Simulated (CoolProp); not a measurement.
A simple Rankine cycle with R1234ze(E): condensing at 327.15 K, boiler at 2.57 MPa, turbine inlet 380 K, turbine efficiency 0.8, pump efficiency 0.8, no recuperator. Each further row changes one setting.

The numbers come from the reference Helmholtz-energy equation of state, Thol 2016 in CoolProp.

| case | thermal efficiency (%) | net work (kJ/kg) | heat in (kJ/kg) | turbine exit temperature (K) | volume ratio over the turbine |
|---|---|---|---|---|---|
| as stated | 6.7 | 11.7 | 176 | 347.3 | 2.61 |
| turbine inlet 400 K | 6.7 | 13.6 | 203 | 370.3 | 2.49 |
| condensing temperature 319.15 K | 7.9 | 14.9 | 188 | 340.9 | 3.24 |
| boiler pressure 1.8 MPa | 4.2 | 7.93 | 190 | 363.6 | 1.69 |
| turbine efficiency 0.7 | 5.7 | 10.0 | 176 | 348.8 | 2.64 |
